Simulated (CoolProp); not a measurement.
Values from CoolProp's reference Helmholtz-energy equation of state, Akasaka 2012.

Question: Give the vapour pressure (bar), vapour density (kg/m³), liquid cp (kJ/(kg K)) of saturated CF3OCH3 (HFE-143m) at 285.3, 333.5 K.

Answer: 
```json
[
 {"T (K)": "285.3", "p (bar)": "3.87", "vapour density (kg/m³)": "18.6", "liquid cp (kJ/(kg K))": "1.43"},
 {"T (K)": "333.5", "p (bar)": "14.4", "vapour density (kg/m³)": "73.0", "liquid cp (kJ/(kg K))": "1.69"}
]
```
